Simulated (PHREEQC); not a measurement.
Predominance of Si at 25 °C: total Si 0.0009 mol/kgw, Cl 0.0093, in an inert sodium salt; pH is set by adding NaOH or an inert acid, and the ionic strength runs from 0.041 to 0.35 mol/kgw over the map. No CO2 enters from the air. The second axis is log10 of total F in mol/kgw; Si is present as Si, under 0.21 atm of O2. Only these solids could form: Quartz.  Each point names the form that holds most of the Si.

Computed with PHREEQC (ion-association model, wateq4f.dat).

```
log total F | pH from 2 to 12 in steps of 0.62
    -1 | c  c  c  c  c  c  a  a  a  a  a  a  a  a  b  b  b
  -1.5 | c  c  c  c  c  a  a  a  a  a  a  a  a  a  b  b  b
    -2 | c  c  c  c  a  a  a  a  a  a  a  a  a  a  b  b  b
  -2.5 | a  a  a  a  a  a  a  a  a  a  a  a  a  a  b  b  b
    -3 | a  a  a  a  a  a  a  a  a  a  a  a  a  a  b  b  b
  -3.5 | a  a  a  a  a  a  a  a  a  a  a  a  a  a  b  b  b
    -4 | a  a  a  a  a  a  a  a  a  a  a  a  a  a  b  b  b
  -4.5 | a  a  a  a  a  a  a  a  a  a  a  a  a  a  b  b  b
    -5 | a  a  a  a  a  a  a  a  a  a  a  a  a  a  b  b  b
  -5.5 | a  a  a  a  a  a  a  a  a  a  a  a  a  a  b  b  b
    -6 | a  a  a  a  a  a  a  a  a  a  a  a  a  a  b  b  b
  -6.5 | a  a  a  a  a  a  a  a  a  a  a  a  a  a  b  b  b
    -7 | a  a  a  a  a  a  a  a  a  a  a  a  a  a  b  b  b
```

Key: a = Quartz (solid), b = H3SiO4-, c = SiF6-2.

Phases and species missing from the database can't appear, and slow reactions may keep a real system off this map. SiF6-2 is the database's only silicon fluoride.
